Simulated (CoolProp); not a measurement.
A single-stage vapour-compression cycle with the fluid: evaporating at 239.15 K (dew point), condensing at 285.15 K (bubble point), superheat 5 K, subcooling 0 K, compressor efficiency 0.75, no pressure losses. The same conditions are run with several fluids, on thermodynamics alone (safety and materials aside).

The numbers come from the reference Helmholtz-energy equation of state of each fluid (1-butene: Lemmon 2005; sulfur dioxide: Gao 2016; R1123: Akasaka 2020; R13: Platzer 1990; R410A: Lemmon 2003; CHF3 (R23): Penoncello 2003) in CoolProp. The equations of Platzer and Polt are older, rougher fits. Blends and air are pseudo-pure fits.

```csv
fluid,cooling COP,pressure ratio,discharge temperature (K),refrigerating effect (kJ/kg),volumetric capacity (kJ/m³)
1-butene,…,…,315.3,325,272
sulfur dioxide,3.19,…,417.1,350,341
R1123,2.97,4.41,316.1,…,2150
R13,2.45,3.58,…,71.2,3180
R410A,…,5.07,332.3,…,1690
CHF3 (R23),2.50,3.89,329.8,121,4340
```

### Question
Some entries are withheld; supply them.

### Answer

- 1-butene, cooling COP: 3.31
- 1-butene, pressure ratio: 6.60
- sulfur dioxide, pressure ratio: 8.13
- R1123, refrigerating effect (kJ/kg): 143
- R13, discharge temperature (K): 311.1
- R410A, cooling COP: 3.10
- R410A, refrigerating effect (kJ/kg): 194
